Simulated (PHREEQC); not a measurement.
PHREEQC input (ion-association model, phreeqc.dat):

```
SOLUTION 1
  temp 25
  units mmol/kgw
  pH 7 charge
  Na 3.3
  C(4) 1 CO2(g) -3.5
END
```

Output (species under 1e-12 mol/kgw left out):

```
Initial solution 1.

-----------------------------Solution composition------------------------------

	Elements           Molality       Moles

	C(4)              3.195e-03   3.195e-03  Equilibrium with CO2(g)
	Na                3.300e-03   3.300e-03

----------------------------Description of solution----------------------------

                                       pH  =   8.780      Charge balance
                                       pe  =   4.000
    Specific Conductance (µS/cm,  25°C)  = 302
                        Density (g/cm³)  =   0.99724
                               Volume (L)  =   1.00304
                        Activity of water  =   1.000
                 Ionic strength (mol/kgw)  =   3.395e-03
                       Mass of water (kg)  =   1.000e+00
                 Total alkalinity (eq/kg)  =   3.300e-03
                       Total CO2 (mol/kg)  =   3.195e-03
                       Temperature (°C)  =  25.00
                  Electrical balance (eq)  =   2.046e-15
 Percent error, 100*(Cat-|An|)/(Cat+|An|)  =   0.00
                               Iterations  =   5
                                  Total H  = 1.110155e+02
                                  Total O  = 5.551580e+01

----------------------------Distribution of species----------------------------

                                               Log       Log       Log    mole V
   Species          Molality    Activity  Molality  Activity     Gamma  cm³/mol

   OH-             6.505e-06   6.101e-06    -5.187    -5.215    -0.028     -4.08
   H+              1.758e-09   1.659e-09    -8.755    -8.780    -0.025      0.00
   H2O             5.551e+01   9.999e-01     1.744    -0.000     0.000     18.07
C(4)          3.195e-03
   HCO3-           3.069e-03   2.885e-03    -2.513    -2.540    -0.027     24.71
   CO3-2           1.045e-04   8.156e-05    -3.981    -4.089    -0.108     -5.17
   CO2             1.075e-05   1.076e-05    -4.969    -4.968     0.000     34.43
   NaHCO3          5.008e-06   5.012e-06    -5.300    -5.300     0.000      1.80
   NaCO3-          5.000e-06   4.692e-06    -5.301    -5.329    -0.028     -0.99
   (CO2)2          2.124e-12   2.125e-12   -11.673   -11.673     0.000     68.87
Na            3.300e-03
   Na+             3.290e-03   3.090e-03    -2.483    -2.510    -0.027     -1.44
   NaHCO3          5.008e-06   5.012e-06    -5.300    -5.300     0.000      1.80
   NaCO3-          5.000e-06   4.692e-06    -5.301    -5.329    -0.028     -0.99

------------------------------Saturation indices-------------------------------

  Phase               SI** log IAP   log K(298 K,   1 atm)

  CO2(g)           -3.50     -4.97   -1.47  CO2	 Pressure   0.0 atm, phi 1.000
  H2(g)           -25.61    -28.71   -3.10  H2
  H2O(g)           -1.50     -0.00    1.50  H2O
  O2(g)           -32.07    -34.96   -2.89  O2

**For a gas, SI = log10(fugacity). Fugacity = pressure * phi / 1 atm.
  For ideal gases, phi = 1.
```

Precipitation was switched off in this run. Complexes and solids missing from the database can't appear. Rows of some solids may be left out of the saturation table. The pe isn't typed and stays at its default of 4, so the indices of metals, sulfur and redox gases mean little.
